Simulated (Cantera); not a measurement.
What does this Cantera script print?

```python
import numpy as np
import cantera as ct

gas = ct.Solution("gri30.yaml")
gas.TPX = 650, 27000, {'C2H4': 1, 'O2': 3, 'N2': 11.3}
flame = ct.FreeFlame(gas, width=0.1)
flame.set_refine_criteria(ratio=3, slope=0.08, curve=0.16)
flame.transport_model = "mixture-averaged"
flame.solve(loglevel=0, auto=True)
z, T = flame.grid, flame.T
thick = (T[-1] - T[0]) / np.gradient(T, z).max()
show = ['C2H4', 'O2', 'CO2', 'OH', 'C2H6', 'CH2']
print(f"laminar burning velocity  {flame.velocity[0] * 100:.3f} cm/s")
print(f"burnt temperature         {T[-1]:.1f} K")
print(f"thermal thickness         {thick * 1e3:.4f} mm")
print(f"grid points               {len(z)}")
z0 = z[flame.heat_release_rate.argmax()]
print(f"{'z/mm':>9s}{'T/K':>9s}{'u/(m/s)':>9s}" + "".join(f"{s:>11s}" for s in show))
rows = []
for k in (-3, -2, -1.5, -1, -0.5, -0.25, 0, 0.25, 0.5, 1, 2, 4, 8):
    zz = z0 + k * thick
    rows.append([k * thick, np.interp(zz, z, T), np.interp(zz, z, flame.velocity),
                 *(np.interp(zz, z, flame.X[gas.species_index(s)]) for s in show)])
    print(f"{rows[-1][0] * 1e3:9.3f}{rows[-1][1]:9.1f}{rows[-1][2]:9.3f}" + "".join(f"{x:11.3e}" for x in rows[-1][3:]))
```

Output:

```
laminar burning velocity  342.277 cm/s
burnt temperature         2448.2 K
thermal thickness         0.8222 mm
grid points               187
     z/mm      T/K  u/(m/s)       C2H4         O2        CO2         OH       C2H6        CH2
   -2.467    650.0    3.423  6.535e-02  1.960e-01  2.316e-09  9.352e-11  5.429e-10  2.432e-17
   -1.644    650.1    3.426  6.531e-02  1.959e-01  7.240e-08  1.101e-08  1.868e-08  4.137e-14
   -1.233    650.7    3.432  6.524e-02  1.957e-01  6.161e-07  1.618e-07  1.674e-07  3.588e-12
   -0.822    658.4    3.483  6.486e-02  1.945e-01  1.257e-05  5.622e-06  3.619e-06  1.224e-09
   -0.411    871.3    4.682  5.598e-02  1.759e-01  1.143e-03  3.590e-04  1.946e-04  3.407e-06
   -0.206   1267.5    6.954  3.469e-02  1.381e-01  5.346e-03  1.389e-03  1.743e-04  2.869e-05
    0.000   1677.1    9.393  1.008e-02  9.290e-02  1.341e-02  3.611e-03  2.308e-05  9.886e-05
    0.206   1903.3   10.763  1.027e-03  6.188e-02  2.368e-02  7.230e-03  4.538e-07  7.529e-05
    0.411   1964.8   11.124  4.282e-05  4.700e-02  3.393e-02  1.005e-02  2.168e-09  1.047e-05
    0.822   1991.4   11.235  4.149e-08  3.715e-02  4.943e-02  1.184e-02  6.834e-14  4.371e-08
    1.644   2018.6   11.333  6.336e-13  3.240e-02  6.281e-02  1.251e-02  3.544e-19  6.676e-12
    3.289   2051.2   11.478  1.199e-18  3.045e-02  6.810e-02  1.278e-02  6.003e-25  2.866e-16
    6.577   2098.3   11.699  5.297e-24  2.930e-02  6.995e-02  1.290e-02 -7.100e-30  1.374e-16
```

Detailed kinetics in Cantera: GRI-Mech 3.0 (53 species, 325 reactions). GRI-Mech 3.0 was tuned for natural gas; its chemistry of ethylene as a main component is partial and can be far from experiment. Burning velocities carry a grid error of a few per cent, more on coarse grids.
